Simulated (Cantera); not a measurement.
**Silicon oxide and oxynitride deposition: HMDSO + N₂O + N₂ + O₂**

Charge: 1 mol HMDSO, 2.2 mol N₂O, 72 mol N₂, a varied amount of O₂, held at 0.0300 bar.

These are equilibrium values from Cantera (NASA tables, ideal gas, pure condensed phases), not measurements of a reactor. Candidate condensed phases: C, C₆H₆, C₇H₈, C₈H₁₈, H₂O, Si, SiC, SiO₂, Si₂N₂O, Si₃N₄; 151 gas species. The feed counts by its element totals alone. Mutual solubility and eutectic melting of coexisting phases are not modelled. The tables hold silica as quartz up to 1696 K and as liquid above; real silica turns to tridymite and cristobalite and melts near 1996 K. The numbers say what is thermodynamically allowed, not how fast it happens.

Stable condensed phases:

```
T in K \ n(O₂) in mol
         0.32 0.45 0.63 0.89  1.2  1.8  2.5  3.5  4.9  6.9  9.7
   1675     A    B    C    C    C    C    D    E    E    E    E
   1600     A    C    C    C    C    C    D    E    E    E    E
   1525     F    F    F    F    F    F    D    E    E    E    E
   1450     F    F    F    F    F    F    D    E    E    E    E
   1375     F    F    F    F    F    F    D    E    E    E    E
   1300     F    F    F    F    F    F    D    E    E    E    E
   1225     F    F    F    F    F    F    D    E    E    E    E
   1150     F    F    F    F    F    G    G    E    E    E    E
   1075     G    G    G    G    H    H    H    E    E    E    E
```

A: C + SiC; B: SiC; C: SiC + Si₂N₂O; D: SiO₂ + Si₂N₂O; E: SiO₂; F: C + Si₂N₂O; G: C + SiO₂ + Si₂N₂O; H: C + SiO₂.
